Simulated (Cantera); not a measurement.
An adiabatic, constant-pressure homogeneous reactor starts with C₂H₄ : O₂ : N₂ = 1 : 2.73 : 10.3 (molar parts), at 1750 K and 1000000 Pa. Integrator tolerance rtol = 1e-08.

Model: GRI-Mech 3.0 (53 species, 325 reactions), integrated in Cantera. GRI-Mech 3.0 was tuned for natural gas; its chemistry of ethylene as a main component is partial and can be far from experiment. Above 3000 K some thermodynamic fits are extrapolated.

What does this change do: pressure from 1000000 Pa to 360000 Pa?


| quantity | before | after |
|---|---|---|
| time of steepest temperature rise | 1.82 µs | 4.44 µs |
| temperature at 5.00 s | 3118 K | 3028 K |
| equilibrium temperature | 3118 K | 3028 K |
| x(C₂H₄) at 5.00 s | <1e-12 (gas-phase equilibrium <1e-12) | <1e-12 (gas-phase equilibrium <1e-12) |
| x(O₂) at 5.00 s | 0.0153 (gas-phase equilibrium 0.0153) | 0.0177 (gas-phase equilibrium 0.0177) |
| x(C₂H) at 5.00 s | <1e-12 (gas-phase equilibrium <1e-12) | <1e-12 (gas-phase equilibrium <1e-12) |
| x(HO₂) at 5.00 s | 1.31e-5 (gas-phase equilibrium 1.31e-5) | 9.43e-6 (gas-phase equilibrium 9.43e-6) |
| x(H₂O) at 5.00 s | 0.102 (gas-phase equilibrium 0.102) | 0.0967 (gas-phase equilibrium 0.0967) |
| x(CO₂) at 5.00 s | 0.0584 (gas-phase equilibrium 0.0584) | 0.0539 (gas-phase equilibrium 0.0539) |
